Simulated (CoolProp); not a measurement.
The fluid at 501.67 K and 1.3 MPa (stagnation) flows isentropically through a choked orifice. The same conditions are run with several fluids, on thermodynamics alone (safety and materials aside).

The numbers come from the reference Helmholtz-energy equation of state of each fluid (1-butene: Lemmon 2005; oxygen: Schmidt 1985; isobutane: Bücker 2006; dry air: Lemmon 2000; tetrahydrofuran: Fiedler 2023) in CoolProp. Blends and air are pseudo-pure fits.

```tsv
fluid	throat to inlet pressure ratio	mass flux (kg/(m² s))	throat temperature (K)
1-butene	0.598	3020	483.4
oxygen	0.531	2450	422.4
isobutane	0.600	3060	485.9
dry air	0.528	2340	419.1
tetrahydrofuran	0.604	3470	483.0
```

Above 300 K oxygen's equation is extrapolated.
